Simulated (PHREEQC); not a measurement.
Part of a PHREEQC output (ion-association model, wateq4f.dat) (species under 1e-09 mol/kgw left out):

```
Initial solution 1.

-----------------------------Solution composition------------------------------

	Elements           Molality       Moles

	F                 9.300e-03   9.300e-03
	N(5)              7.000e-03   7.000e-03
	Na                4.800e-02   4.800e-02
	Pb                3.500e-03   3.500e-03
	S(6)              2.400e-02   2.400e-02

----------------------------Description of solution----------------------------

                                       pH  =   2.806      Charge balance
                                       pe  =   4.000
                        Activity of water  =   0.998
                 Ionic strength (mol/kgw)  =   7.018e-02
                       Mass of water (kg)  =   1.000e+00
                 Total alkalinity (eq/kg)  =  -9.300e-03
                       Temperature (°C)  =  25.00
                  Electrical balance (eq)  =  -1.249e-16
 Percent error, 100*(Cat-|An|)/(Cat+|An|)  =  -0.00
                               Iterations  =   8
                                  Total H  = 1.110217e+02
                                  Total O  = 5.562322e+01

----------------------------Distribution of species----------------------------

                                               Log       Log       Log    mole V
   Species          Molality    Activity  Molality  Activity     Gamma  cm³/mol

   H+              1.860e-03   1.562e-03    -2.731    -2.806    -0.076      0.00
   H2O             5.551e+01   9.985e-01     1.744    -0.001     0.000     18.07
F             9.300e-03
   HF              5.741e-03   5.835e-03    -2.241    -2.234     0.007     (0)
   F-              3.161e-03   2.491e-03    -2.500    -2.604    -0.104     (0)
   H2F2            8.730e-05   8.872e-05    -4.059    -4.052     0.007     (0)
   HF2-            7.077e-05   5.576e-05    -4.150    -4.254    -0.104     (0)
   NaF             5.234e-05   5.320e-05    -4.281    -4.274     0.007     (0)
   PbF+            2.673e-05   2.143e-05    -4.573    -4.669    -0.096     (0)
   PbF2            1.072e-06   1.090e-06    -5.970    -5.963     0.007     (0)
   PbF3-           2.453e-08   1.966e-08    -7.610    -7.706    -0.096     (0)
N(5)          7.000e-03
   NO3-            6.952e-03   5.432e-03    -2.158    -2.265    -0.107     (0)
   PbNO3+          4.850e-05   3.887e-05    -4.314    -4.410    -0.096     (0)
Na            4.800e-02
   Na+             4.619e-02   3.712e-02    -1.335    -1.430    -0.095     (0)
   NaSO4-          1.759e-03   1.424e-03    -2.755    -2.847    -0.092     (0)
   NaF             5.234e-05   5.320e-05    -4.281    -4.274     0.007     (0)
Pb            3.500e-03
   PbSO4           2.049e-03   2.082e-03    -2.688    -2.681     0.007     (0)
   Pb+2            1.172e-03   4.838e-04    -2.931    -3.315    -0.384     (0)
   Pb(SO4)2-2      2.026e-04   8.363e-05    -3.693    -4.078    -0.384     (0)
   PbNO3+          4.850e-05   3.887e-05    -4.314    -4.410    -0.096     (0)
   PbF+            2.673e-05   2.143e-05    -4.573    -4.669    -0.096     (0)
   PbF2            1.072e-06   1.090e-06    -5.970    -5.963     0.007     (0)
   PbF3-           2.453e-08   1.966e-08    -7.610    -7.706    -0.096     (0)
   PbOH+           7.523e-09   6.030e-09    -8.124    -8.220    -0.096     (0)
S(6)          2.400e-02
   SO4-2           1.833e-02   7.653e-03    -1.737    -2.116    -0.379     (0)
   PbSO4           2.049e-03   2.082e-03    -2.688    -2.681     0.007     (0)
   NaSO4-          1.759e-03   1.424e-03    -2.755    -2.847    -0.092     (0)
   HSO4-           1.454e-03   1.162e-03    -2.838    -2.935    -0.097     (0)
   Pb(SO4)2-2      2.026e-04   8.363e-05    -3.693    -4.078    -0.384     (0)

------------------------------Saturation indices-------------------------------

  Phase               SI** log IAP   log K(298 K,   1 atm)

  Anglesite         2.36     -5.43   -7.79  PbSO4
  H2(g)           -13.61    -16.76   -3.15  H2
  H2O(g)           -1.51     -0.00    1.51  H2O
  Larnakite        -2.85     -3.13   -0.28  PbO:PbSO4
  Litharge        -10.42      2.30   12.72  PbO
  Massicot        -10.61      2.30   12.91  PbO
  Minium          -53.19     20.50   73.69  Pb3O4
  Mirabilite       -3.87     -4.98   -1.11  Na2SO4:10H2O
  O2(g)           -55.96    -58.86   -2.89  O2
  Pb(OH)2          -5.85      2.30    8.15  Pb(OH)2
  Pb2O(OH)2       -21.61      4.59   26.20  PbO:Pb(OH)2
  Pb2O3           -42.83     18.21   61.04  Pb2O3
  Pb3O2SO4        -11.24     -0.84   10.40  PbSO4:2PbO
  Pb4(OH)6SO4     -19.64      1.46   21.10  Pb4(OH)6SO4
  Pb4O3SO4        -20.64      1.46   22.10  PbSO4:3PbO
  PbF2             -1.08     -8.52   -7.44  PbF2
  PbMetal         -15.59    -11.32    4.27  Pb
  PbO:0.3H2O      -10.68      2.30   12.98  PbO:0.33H2O
  Plattnerite     -33.39     15.91   49.30  PbO2
  Thenardite       -4.80     -4.98   -0.18  Na2SO4

**For a gas, SI = log10(fugacity). Fugacity = pressure * phi / 1 atm.
  For ideal gases, phi = 1.
```

### Question
What share of the F does its main species hold, and what mean charge does dissolved F carry?

### Answer
HF holds 62 % of the F; over all its species the charge per F is -0.34.

This is a speciation only: nothing precipitates in the calculation. Saturation is exceeded, for instance for Anglesite; the values hold only as long as no solid forms. Rows of some solids may be left out of the saturation table. The pe isn't typed and stays at its default of 4, so the indices of metals, sulfur and redox gases mean little.
